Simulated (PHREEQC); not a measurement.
Synthetic water in mg/L, 50 °C, pH 7.94, pe 11.7: Na 5920; K 423; Ca 120; Mg 448; Cl 10000; S(6) as SO4 806; Alkalinity as HCO3 22.5; Sr 251; Pb 11.1; Si as SiO2 20.6; Ba 2.75.

Cl is adjusted to close the charge balance.
Valence states are taken as typed.

Model: ion-association model, phreeqc.dat, run in PHREEQC.

Task: The ionic strength comes out as 0.343 mol/kgw. What activity coefficients do NaCO3-, Mg+2, MgHCO3+, Ca+2, PbCl+ get?

Result: NaCO3- 0.72, Mg+2 0.29, MgHCO3+ 0.67, Ca+2 0.26, PbCl+ 0.72.

Precipitation was switched off in this run. Saturation is exceeded, for instance for Pb(OH)2, Barite; the values hold only as long as no solid forms. Complexes and solids missing from the database can't appear. Away from 25 °C the constants follow the database's enthalpies or fits; those with neither stay at their 25 °C values.
